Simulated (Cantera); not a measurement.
Standard-state values (1 bar) from the NASA 1993 polynomials, evaluated with Cantera. Values are per mole of reaction as written; species without (g) are pure solids or liquids, kept so even where they would boil at 1 bar.

Na₂CO₃ = O₃(g) + C + 2 Na(g), with ΔH° = 1487.1 kJ and ΔS° = 413.2 J/K at 300 K.

**Question.** How far is the shortcut ΔG° ≈ ΔH°(300 K) − T·ΔS°(300 K) from the full temperature-dependent value at 450, 550, 650, 750, 850, 950, 1050, 1150, 1250, 1350, 1450 K?

**Answer.** 
```csv
T (K),shortcut (kJ),full (kJ),difference (kJ),difference in log10 K,condensed phases
450,1301.2,1302.0,-0.8,0.09,"Na₂CO₃(s), C(graphite)"
550,1259.9,1262.1,-2.2,0.21,"Na₂CO₃(s), C(graphite)"
650,1218.5,1223.0,-4.5,0.36,"Na₂CO₃(s), C(graphite)"
750,1177.2,1185.0,-7.8,0.54,"Na₂CO₃(s), C(graphite)"
850,1135.9,1147.6,-11.7,0.72,"Na₂CO₃(s), C(graphite)"
950,1094.6,1110.7,-16.2,0.89,"Na₂CO₃(s), C(graphite)"
1050,1053.2,1074.4,-21.2,1.05,"Na₂CO₃(s), C(graphite)"
1150,1011.9,1039.5,-27.6,1.25,"Na₂CO₃(l), C(graphite)"
1250,970.6,1007.1,-36.5,1.52,"Na₂CO₃(l), C(graphite)"
1350,929.3,975.2,-46.0,1.78,"Na₂CO₃(l), C(graphite)"
1450,887.9,943.9,-55.9,2.01,"Na₂CO₃(l), C(graphite)"
```
The shortcut ignores heat capacities and the phase changes listed.
